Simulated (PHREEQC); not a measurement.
0.45 g of hydrous ferric oxide (600 m²/g; 0.2 weak and 0.005 strong sites per Fe, Dzombak-Morel constants, diffuse double layer) in 1 kg of water with 0.01 mol/kgw of an inert sodium salt and 0.0022 mol NaAsO2, at 25 °C; the pH is set by adding NaOH or the inert anion's acid. No oxygen is let in. The system is closed to CO2. No solid was allowed to form.

Equilibrium calculation in PHREEQC: ion-association model, wateq4f.dat.

### Question
Predict surface charge σ (C/m²), surface potential ψ (mV) at pH = 5.88, 6.62, 7.38, 8.12, 10.

### Answer
```json
[
 {"pH": "5.88", "surface charge σ (C/m²)": "0.013", "surface potential ψ (mV)": "44"},
 {"pH": "6.62", "surface charge σ (C/m²)": "0.007", "surface potential ψ (mV)": "28"},
 {"pH": "7.38", "surface charge σ (C/m²)": "0.003", "surface potential ψ (mV)": "13"},
 {"pH": "8.12", "surface charge σ (C/m²)": "0.000", "surface potential ψ (mV)": "0"},
 {"pH": "10", "surface charge σ (C/m²)": "-0.017", "surface potential ψ (mV)": "-56"}
]
```
